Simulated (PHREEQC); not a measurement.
PHREEQC input (ion-association model, phreeqc.dat):

```
SOLUTION 1
  temp 75
  units mol/kgw
  pH 7 charge
  N(5) 0.52015
  Cu(2) 0.26
END
```

Output (species under 1e-10 mol/kgw left out):

```
Initial solution 1.

-----------------------------Solution composition------------------------------

	Elements           Molality       Moles

	Cu(2)             2.600e-01   2.600e-01
	N(5)              5.202e-01   5.202e-01

----------------------------Description of solution----------------------------

                                       pH  =   3.426      Charge balance
                                       pe  =   4.000
    Specific Conductance (µS/cm,  75°C)  = 83419
                        Density (g/cm³)  =   1.01215
                               Volume (L)  =   1.03619
                        Activity of water  =   0.987
                 Ionic strength (mol/kgw)  =   7.800e-01
                       Mass of water (kg)  =   1.000e+00
                 Total alkalinity (eq/kg)  =  -1.500e-04
                       Temperature (°C)  =  75.00
                  Electrical balance (eq)  =   4.570e-13
 Percent error, 100*(Cat-|An|)/(Cat+|An|)  =   0.00
                               Iterations  =   8
                                  Total H  = 1.110133e+02
                                  Total O  = 5.706703e+01

----------------------------Distribution of species----------------------------

                                               Log       Log       Log    mole V
   Species          Molality    Activity  Molality  Activity     Gamma  cm³/mol

   H+              5.125e-04   3.752e-04    -3.290    -3.426    -0.135      0.00
   OH-             9.470e-10   5.398e-10    -9.024    -9.268    -0.244     -2.28
   H2O             5.551e+01   9.867e-01     1.744    -0.006     0.000     18.48
Cu(2)         2.600e-01
   Cu+2            2.596e-01   4.999e-02    -0.586    -1.301    -0.716    -25.94
   Cu2(OH)2+2      1.801e-04   5.309e-05    -3.744    -4.275    -0.531     (0)
   CuOH+           2.220e-06   1.315e-06    -5.654    -5.881    -0.228     (0)
   Cu(OH)2         6.036e-09   7.224e-09    -8.219    -8.141     0.078     (0)
N(5)          5.202e-01
   NO3-            5.202e-01   2.837e-01    -0.284    -0.547    -0.263     32.91

------------------------------Saturation indices-------------------------------

  Phase               SI** log IAP   log K(348 K,   1 atm)

  H2(g)           -15.05    -18.19   -3.13  H2
  H2O(g)           -0.43     -0.01    0.42  H2O
  O2(g)           -39.10    -42.20   -3.10  O2

**For a gas, SI = log10(fugacity). Fugacity = pressure * phi / 1 atm.
  For ideal gases, phi = 1.
```

Precipitation was switched off in this run. Caution: at this ionic strength the ion-association model is outside its range; a Pitzer model would be the better tool where its parameters exist. Constants without temperature data keep their 25 °C values here. Rows of some solids may be left out of the saturation table. The pe isn't typed and stays at its default of 4, so the indices of metals, sulfur and redox gases mean little. Solids whose constants lack an enthalpy keep their 25 °C log K in the table.
